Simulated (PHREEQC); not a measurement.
PHREEQC input (ion-association model, wateq4f.dat):

```
SOLUTION 1
  temp 25
  units mmol/kgw
  pH 7 charge
  S(-2) 4.7
  Na 9.608
  C(4) 0.17
  As(3) 0.038
END
```

Output (species under 1e-08 mol/kgw left out):

```
Initial solution 1.

-----------------------------Solution composition------------------------------

	Elements           Molality       Moles

	As(3)             3.800e-05   3.800e-05
	C(4)              1.700e-04   1.700e-04
	Na                9.608e-03   9.608e-03
	S(-2)             4.700e-03   4.700e-03

----------------------------Description of solution----------------------------

                                       pH  =  11.584      Charge balance
                                       pe  =   4.000
                        Activity of water  =   1.000
                 Ionic strength (mol/kgw)  =   1.001e-02
                       Mass of water (kg)  =   1.000e+00
                 Total alkalinity (eq/kg)  =   9.608e-03
                       Total CO2 (mol/kg)  =   1.700e-04
                       Temperature (°C)  =  25.00
                  Electrical balance (eq)  =  -4.307e-12
 Percent error, 100*(Cat-|An|)/(Cat+|An|)  =  -0.00
                               Iterations  =  10
                                  Total H  = 1.110212e+02
                                  Total O  = 5.551110e+01

----------------------------Distribution of species----------------------------

                                               Log       Log       Log    mole V
   Species          Molality    Activity  Molality  Activity     Gamma  cm³/mol

   OH-             4.271e-03   3.844e-03    -2.369    -2.415    -0.046     (0)
   H2O             5.551e+01   9.997e-01     1.744    -0.000     0.000     18.07
As(3)         3.800e-05
   H2AsO3-         3.251e-05   2.932e-05    -4.488    -4.533    -0.045     (0)
   AsS(OH)(HS)-    5.350e-06   4.837e-06    -5.272    -5.315    -0.044     (0)
   H3AsO3          1.076e-07   1.078e-07    -6.968    -6.967     0.001     (0)
   HAsO3-2         3.396e-08   2.247e-08    -7.469    -7.648    -0.179     (0)
C(4)          1.700e-04
   CO3-2           1.464e-04   9.824e-05    -3.834    -4.008    -0.173     (0)
   NaCO3-          1.750e-05   1.584e-05    -4.757    -4.800    -0.043     (0)
   HCO3-           6.027e-06   5.454e-06    -5.220    -5.263    -0.043     (0)
   NaHCO3          2.650e-08   2.656e-08    -7.577    -7.576     0.001     (0)
Na            9.608e-03
   Na+             9.590e-03   8.659e-03    -2.018    -2.063    -0.044     (0)
   NaCO3-          1.750e-05   1.584e-05    -4.757    -4.800    -0.043     (0)
   NaHCO3          2.650e-08   2.656e-08    -7.577    -7.576     0.001     (0)
S(-2)         4.700e-03
   HS-             4.413e-03   3.972e-03    -2.355    -2.401    -0.046     (0)
   S-2             2.759e-04   1.843e-04    -3.559    -3.735    -0.175     (0)
   AsS(OH)(HS)-    5.350e-06   4.837e-06    -5.272    -5.315    -0.044     (0)
   H2S             9.021e-08   9.042e-08    -7.045    -7.044     0.001     (0)

------------------------------Saturation indices-------------------------------

  Phase               SI** log IAP   log K(298 K,   1 atm)

  Arsenolite      -12.55    -13.93   -1.38  As2O3
  As2S3(am)       -10.99    -55.89  -44.90  As2S3
  As_native       -41.19    -53.72  -12.53  As
  Claudetite      -12.59    -13.93   -1.34  As2O3
  CO2(g)           -9.03    -10.50   -1.47  CO2
  H2(g)           -31.17    -34.32   -3.15  H2
  H2O(g)           -1.51     -0.00    1.51  H2O
  H2S(g)           -6.05     -7.04   -1.00  H2S
  Nahcolite        -6.78     -7.33   -0.55  NaHCO3
  Natron           -6.82     -8.13   -1.31  Na2CO3:10H2O
  O2(g)           -20.85    -23.74   -2.89  O2
  Orpiment         -9.59    -55.89  -46.30  As2S3
  Realgar         -16.59    -36.54  -19.94  AsS
  Sulfur           19.29      4.27  -15.03  S
  Thermonatrite    -8.26     -8.13    0.12  Na2CO3:H2O
  Trona           -14.66    -15.46   -0.80  NaHCO3:Na2CO3:2H2O

**For a gas, SI = log10(fugacity). Fugacity = pressure * phi / 1 atm.
  For ideal gases, phi = 1.
```

No solid was allowed to form. Species that the database lacks are ignored. The database's pK near 12.9 for HS-/S-2 is now thought far too low, so its S-2 is overstated. The polysulfide entries of wateq4f.dat were taken out for this run. Rows of some solids may be left out of the saturation table. The pe isn't typed and stays at its default of 4, so the indices of metals, sulfur and redox gases mean little.
